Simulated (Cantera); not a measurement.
**Fe + NH₃ + CO + H₂S (metals in furnace atmospheres)**

Feed: 1 mol Fe, 8.6 mol NH₃, 6.9 mol CO, 0.001 mol H₂S, at 0.195 Torr.

These are equilibrium values from Cantera (NASA tables, ideal gas, pure condensed phases), not measurements of a reactor. Candidate condensed phases: C, C₆H₆, C₇H₈, C₈H₁₈, Fe, Fe(CO)₅, FeO, Fe(OH)₂, Fe(OH)₃, FeS, FeSO₄, FeS₂, Fe₂O₃, Fe₂(SO₄)₃, Fe₃O₄, H₂O, H₂SO₄, S; 154 gas species. Condensed phases not in the tables: cementite and carbon dissolved in iron. Kinetics and transport are ignored.

```tsv
T (K)	x H₂	x CO	x N₂	x H	x Fe	x H₂S	n C(graphite)	n Fe(α)	n Fe(γ)	n Fe(δ)
973	0.535	0.286	0.178	4.91e-8	1.46e-11	4.08e-5	0.000856	1.00	0	0
1073	0.535	0.286	0.178	6.36e-7	1.59e-9	4.06e-5	0	1.00	0	0
1173	0.535	0.286	0.178	5.35e-6	7.55e-8	4.02e-5	0	1.000	0	0
1273	0.535	0.286	0.178	3.24e-5	1.91e-6	3.88e-5	0	0	1.000	0
1373	0.535	0.286	0.178	0.000151	3.00e-5	3.53e-5	0	0	0.999	0
1473	0.535	0.286	0.178	0.000574	0.000321	2.86e-5	0	0	0.992	0
1573	0.532	0.285	0.178	0.00184	0.00253	1.94e-5	0	0	0.939	0
1673	0.523	0.281	0.175	0.00511	0.0154	1.06e-5	0	0	0	0.621
1773	0.504	0.273	0.170	0.0125	0.0396	4.79e-6	0	0	0	0
1873	0.493	0.271	0.169	0.0281	0.0393	2.05e-6	0	0	0	0
1973	0.470	0.267	0.166	0.0574	0.0387	8.41e-7	0	0	0	0
```
x: gas mole fraction; n: condensed amount in mol.

At 973 K the condensed part is C(graphite) + Fe(α). From 1073 K to 1173 K the condensed part is Fe(α). From 1273 K to 1573 K the condensed part is Fe(γ). At 1673 K the condensed part is Fe(δ). From 1773 K to 1973 K nothing is condensed.
